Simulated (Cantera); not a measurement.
Cantera run:

```python
import numpy as np
import cantera as ct

gas_names = """
    O2 H2O
""".split()
cond_names = """
    Cu(cr) CuO(s) CuO2H2(s) Cu2O(s)
""".split()


# ... load() reads the species with a 1 bar reference pressure and builds the phases ...
species = {s.name: s for s in load("nasa_gas.yaml", gas_names) + load("nasa_condensed.yaml", cond_names)}
T = 1150
g = {n: (s.thermo.h(T) - T * s.thermo.s(T)) / (ct.gas_constant * T * np.log(10)) for n, s in species.items()}
valid = cond_names  # the entries whose range holds T


def stable(la, lb):
    # potentials (over RT ln 10) of the two non-metals from log10 p(O2) and log10 p(H2O) in bar
    mu = {}
    mu["O"] = (g["O2"] + la) / 2
    mu["H"] = (g["H2O"] + lb - 1 * mu["O"]) / 2
    cost = {}
    for n in valid:
        c = species[n].composition
        cost[n] = (g[n] - sum(c.get(e, 0) * m for e, m in mu.items())) / c["Cu"]
    return min(cost, key=cost.get)


results = []
for lb in [0, -1.5, -3.1, -4.6, -6.2, -7.7, -9.3, -10.8, -12.4, -13.9, -15.5, -17]:
    row = [stable(la, lb) for la in [-36, -33.8, -31.5, -29.2, -27, -24.8, -22.5, -20.2, -18, -15.8, -13.5, -11.2, -9, -6.8, -4.5, -2.2, 0]]
    results.append(row)
    print(f"{lb:6.1f}  " + " ".join(f"{valid.index(n):x}" for n in row))
print("key: " + ", ".join(f"{i:x} {n}" for i, n in enumerate(valid)))
```

Output:

```
   0.0  0 0 0 0 0 0 0 0 0 0 0 0 0 3 3 3 1
  -1.5  0 0 0 0 0 0 0 0 0 0 0 0 0 3 3 3 1
  -3.1  0 0 0 0 0 0 0 0 0 0 0 0 0 3 3 3 1
  -4.6  0 0 0 0 0 0 0 0 0 0 0 0 0 3 3 3 1
  -6.2  0 0 0 0 0 0 0 0 0 0 0 0 0 3 3 3 1
  -7.7  0 0 0 0 0 0 0 0 0 0 0 0 0 3 3 3 1
  -9.3  0 0 0 0 0 0 0 0 0 0 0 0 0 3 3 3 1
 -10.8  0 0 0 0 0 0 0 0 0 0 0 0 0 3 3 3 1
 -12.4  0 0 0 0 0 0 0 0 0 0 0 0 0 3 3 3 1
 -13.9  0 0 0 0 0 0 0 0 0 0 0 0 0 3 3 3 1
 -15.5  0 0 0 0 0 0 0 0 0 0 0 0 0 3 3 3 1
 -17.0  0 0 0 0 0 0 0 0 0 0 0 0 0 3 3 3 1
key: 0 Cu(cr), 1 CuO(s), 2 CuO2H2(s), 3 Cu2O(s)
```

Standard-state values (1 bar) from the NASA 1993 polynomials, evaluated with Cantera. Part of the grid cannot be reached: there another gas would pass 10 bar, or a non-metal would condense.
